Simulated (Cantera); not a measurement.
Cantera with NASA thermochemical tables; ideal gases at 1 bar, condensed phases pure. Values are per mole of reaction as written; species without (g) are pure solids or liquids, kept so even where they would boil at 1 bar. TiO: taken at fixed stoichiometry.

Between 523 and 1423 K, where is each reaction favourable under standard conditions?
- TiO₂ + H₂O(g) → TiO + H₂O₂(g)
- 3 Ti₂O₃ + OH(g) → 2 Ti₃O₅ + H(g)
- 3 Ti₄O₇ + H₂O(g) → H₂O₂(g) + 4 Ti₃O₅


- TiO₂ + H₂O(g) → TiO + H₂O₂(g): ΔG° is 492 kJ at 523 K and 467 kJ at 1423 K; it stays positive (K < 1). ΔH° is 515 kJ and ΔS° 34 J/K at 1423 K.
- 3 Ti₂O₃ + OH(g) → 2 Ti₃O₅ + H(g): ΔG° is -159 kJ at 523 K and -146 kJ at 1423 K; it stays negative (K > 1). ΔH° is -181 kJ and ΔS° -25 J/K at 1423 K.
- 3 Ti₄O₇ + H₂O(g) → H₂O₂(g) + 4 Ti₃O₅: ΔG° is 490 kJ at 523 K and 429 kJ at 1423 K; it stays positive (K < 1). ΔH° is 517 kJ and ΔS° 62 J/K at 1423 K.
